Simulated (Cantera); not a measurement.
A perfectly stirred reactor is fed with C2H4 : O2 : N2 = 1 : 3.66 : 40.2 (molar parts), equivalence ratio 0.82, at 940000 Pa; it is adiabatic with a 475 K inlet, and is followed from long to short residence time, starting on the burning branch (τ in s: 0.16, 0.072, 0.032, 0.014, 0.0064, 0.0029, 0.0013, 0.00058, 0.00026, 0.00012, 5.2e-05, 2.3e-05, 1e-05).

Computed with Cantera and GRI-Mech 3.0 (53 species, 325 reactions). GRI-Mech 3.0 was tuned for natural gas; its chemistry of ethylene as a main component is partial and can be far from experiment.

Q: Predict: blow-out, bracketed by the residence times tried; x(C2H4) at τ = 0.160 s; x(O2) at τ = 0.160 s; x(CO2) at τ = 0.160 s; x(HCO) at τ = 0.160 s; x(C2H4) at τ = 1.30 ms; x(O2) at τ = 1.30 ms.

A: 
* **blow-out, bracketed by the residence times tried**: burning at 14.0 ms, out at 6.40 ms
* **x(C2H4) at τ = 0.160 s**: 2.38e-5
* **x(O2) at τ = 0.160 s**: 0.0151
* **x(CO2) at τ = 0.160 s**: 0.0440
* **x(HCO) at τ = 0.160 s**: 2.44e-9
* **x(C2H4) at τ = 1.30 ms**: 0.0223
* **x(O2) at τ = 1.30 ms**: 0.0816
